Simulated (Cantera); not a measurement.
## Metals in furnace atmospheres: Al + H2O + H2

A closed system holds: 1 mol Al, 0.021 mol H2O, a varied amount of H2, at 0.133 bar.

Equilibrium computed with Cantera from the NASA thermochemical tables; the gas is ideal and each condensed phase is pure. Candidate condensed phases: Al, Al2O3, H2O; 19 gas species. Mutual solubility and eutectic melting of coexisting phases are not modelled. Gases not in the tables: Al(OH)3. Equilibrium is a limit: real reactors are often held back by kinetics, nucleation or transport.

### Question
Map the stable condensed phases over T = 723, 823, 923, 1023, 1123, 1223, 1323, 1423, 1523, 1623, 1723, 1823, 1923, 2023 K and n(H2) in mol = 3, 5.3, 9.6, 17, 31, 56, 100.

### Answer
```
T in K \ n(H2) in mol
           3 5.3 9.6  17  31  56 100
   2023    A   A   A   B   B   B   B
   1923    A   A   A   A   A   B   B
   1823    A   A   A   A   A   A   A
   1723    C   C   A   A   A   A   A
   1623    C   C   C   C   A   A   A
   1523    C   C   C   C   C   C   C
   1423    C   C   C   C   C   C   C
   1323    C   C   C   C   C   C   C
   1223    C   C   C   C   C   C   C
   1123    C   C   C   C   C   C   C
   1023    C   C   C   C   C   C   C
    923    C   C   C   C   C   C   C
    823    C   C   C   C   C   C   C
    723    C   C   C   C   C   C   C
```
A: Al; B: gas only; C: Al + Al2O3.
